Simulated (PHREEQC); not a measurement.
PHREEQC input (ion-association model, wateq4f.dat):

```
SOLUTION 1
  temp 25
  units mol/kgw
  pH 7 charge
  F 0.24384
  Si 0.00014
  N(-3) 0.00028
  B 0.041
  Cl 0.15
END
```

Output (species under 1e-10 mol/kgw left out):

```
Initial solution 1.

-----------------------------Solution composition------------------------------

	Elements           Molality       Moles

	B                 4.100e-02   4.100e-02
	Cl                1.500e-01   1.500e-01
	F                 2.438e-01   2.438e-01
	N(-3)             2.800e-04   2.800e-04
	Si                1.400e-04   1.400e-04

----------------------------Description of solution----------------------------

                                       pH  =   0.815      Charge balance
                                       pe  =   4.000
                        Activity of water  =   0.992
                 Ionic strength (mol/kgw)  =   1.919e-01
                       Mass of water (kg)  =   1.000e+00
                 Total alkalinity (eq/kg)  =  -3.936e-01
                       Temperature (°C)  =  25.00
                  Electrical balance (eq)  =  -1.717e-12
 Percent error, 100*(Cat-|An|)/(Cat+|An|)  =  -0.00
                               Iterations  =  17
                                  Total H  = 1.112841e+02
                                  Total O  = 5.550649e+01

----------------------------Distribution of species----------------------------

                                               Log       Log       Log    mole V
   Species          Molality    Activity  Molality  Activity     Gamma  cm³/mol

   H+              1.915e-01   1.530e-01    -0.718    -0.815    -0.097      0.00
   H2O             5.551e+01   9.923e-01     1.744    -0.003     0.000     18.07
B             4.100e-02
   BF4-            4.075e-02   2.791e-02    -1.390    -1.554    -0.164     (0)
   BF3OH-          2.395e-04   1.641e-04    -3.621    -3.785    -0.164     (0)
   H3BO3           7.108e-06   7.429e-06    -5.148    -5.129     0.019     (0)
   BF2(OH)2-       5.232e-06   3.584e-06    -5.281    -5.446    -0.164     (0)
   BF(OH)3-        1.169e-09   8.009e-10    -8.932    -9.096    -0.164     (0)
Cl            1.500e-01
   Cl-             1.500e-01   1.072e-01    -0.824    -0.970    -0.146     (0)
F             2.438e-01
   HF              5.946e-02   6.214e-02    -1.226    -1.207     0.019     (0)
   BF4-            4.075e-02   2.791e-02    -1.390    -1.554    -0.164     (0)
   H2F2            9.629e-03   1.006e-02    -2.016    -1.997     0.019     (0)
   F-              3.813e-04   2.708e-04    -3.419    -3.567    -0.149     (0)
   BF3OH-          2.395e-04   1.641e-04    -3.621    -3.785    -0.164     (0)
   SiF6-2          1.400e-04   4.231e-05    -3.854    -4.374    -0.520     (0)
   HF2-            9.091e-05   6.457e-05    -4.041    -4.190    -0.149     (0)
   BF2(OH)2-       5.232e-06   3.584e-06    -5.281    -5.446    -0.164     (0)
   BF(OH)3-        1.169e-09   8.009e-10    -8.932    -9.096    -0.164     (0)
N(-3)         2.800e-04
   NH4+            2.800e-04   2.095e-04    -3.553    -3.679    -0.126     (0)
Si            1.400e-04
   SiF6-2          1.400e-04   4.231e-05    -3.854    -4.374    -0.520     (0)
   H4SiO4          1.199e-10   1.254e-10    -9.921    -9.902     0.019     (0)

------------------------------Saturation indices-------------------------------

  Phase               SI** log IAP   log K(298 K,   1 atm)

  Chalcedony       -6.34     -9.90   -3.55  SiO2
  Cristobalite     -6.31     -9.90   -3.59  SiO2
  H2(g)            -9.63    -12.78   -3.15  H2
  H2O(g)           -1.51     -0.00    1.51  H2O
  NH3(g)          -13.88    -12.11    1.77  NH3
  O2(g)           -63.93    -66.83   -2.89  O2
  Quartz           -5.91     -9.90   -3.98  SiO2
  Silicagel        -6.88     -9.90   -3.02  SiO2
  SiO2(a)          -7.18     -9.90   -2.71  SiO2

**For a gas, SI = log10(fugacity). Fugacity = pressure * phi / 1 atm.
  For ideal gases, phi = 1.
```

No solid was allowed to form. wateq4f.dat counts part of the HF as a dimer, H2F2, which phreeqc.dat doesn't know; its constant is uncertain. SiF6-2 is the database's only silicon fluoride. Real BF4- forms and hydrolyses slowly; the run takes it at equilibrium. Rows of some solids may be left out of the saturation table. The pe isn't typed and stays at its default of 4, so the indices of metals, sulfur and redox gases mean little.
